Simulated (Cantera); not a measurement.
What does this Cantera script print?

```python
import numpy as np
import cantera as ct

gas_names = [...]  # 136 gases of nasa_gas.yaml made of C, H, N, O
cond_names = """
    C(gr) C6H6(L) C7H8(L) C8H18(L),n-octa H2O(s) H2O(L)
""".split()


# ... load() reads the species with a 1 bar reference pressure and builds the phases ...
atoms = {
    'CO': {'C': 1, 'O': 1},
    'NH3': {'N': 1, 'H': 3},
    'H2': {'H': 2},
}
top_T = {'C(gr)': 4500}  # K; cautious upper limits of use, not melting points


# ... equilibrate(T, P, feed) seeds the gas with the atoms and calls Mixture.equilibrate('TP', solver="vcs", rtol=1e-11, max_steps=5000) ...
results = []
T = 2473  # K
P = 100000  # Pa
for m in [1.5, 2, 2.6, 3.5, 4.6, 6.1, 8.1, 11, 14, 19, 25]:
    feed = {'CO': 1, 'NH3': 0.68, 'H2': m}  # mol
    mix = equilibrate(T, P, feed)
    results.append((T, P, feed, dict(zip(mix.species_names, mix.species_moles))))

top = {s: max(r[3][s] / sum(r[3][g] for g in gas_names) for r in results) for s in gas_names}
cols = sorted((s for s in top if top[s] > 1e-06), key=lambda s: -top[s])[:7]
seen = [c for c in cond_names if any(r[3].get(c, 0) > 1e-12 for r in results)]
print("log10 of partial pressures in bar; condensed amounts in mol")
print(f"{'n(H2)':>10s}" + "".join(f"{s[:9]:>10s}" for s in cols + seen))
for T, P, feed, n in results:
    ng = sum(n[g] for g in gas_names)
    print(f"{feed['H2']:10.4g}" + "".join(f"{np.log10(max(n[s] / ng * P / 1e5, 1e-99)):10.3f}" for s in cols)
          + "".join(f"{n.get(c, 0):10.4g}" for c in seen))
```

Output:

```
log10 of partial pressures in bar; condensed amounts in mol
     n(H2)        H2        CO        N2         H       H2O       HCN       HNC
       1.5    -0.195    -0.591    -1.060    -1.749    -3.577    -3.601    -4.546
         2    -0.169    -0.644    -1.113    -1.736    -3.594    -3.624    -4.569
       2.6    -0.147    -0.700    -1.169    -1.725    -3.617    -3.652    -4.597
       3.5    -0.123    -0.773    -1.241    -1.713    -3.651    -3.690    -4.636
       4.6    -0.103    -0.848    -1.316    -1.703    -3.690    -3.734    -4.679
       6.1    -0.085    -0.932    -1.401    -1.694    -3.739    -3.786    -4.731
       8.1    -0.069    -1.025    -1.494    -1.686    -3.795    -3.845    -4.790
        11    -0.056    -1.131    -1.600    -1.680    -3.862    -3.917    -4.862
        14    -0.047    -1.219    -1.688    -1.675    -3.921    -3.977    -4.923
        19    -0.038    -1.335    -1.804    -1.671    -3.999    -4.059    -5.004
        25    -0.032    -1.443    -1.912    -1.667    -4.074    -4.137    -5.082
```

Method: chemical equilibrium by Gibbs-energy minimisation in Cantera with the NASA 1993 tables (ideal gas, pure condensed phases).
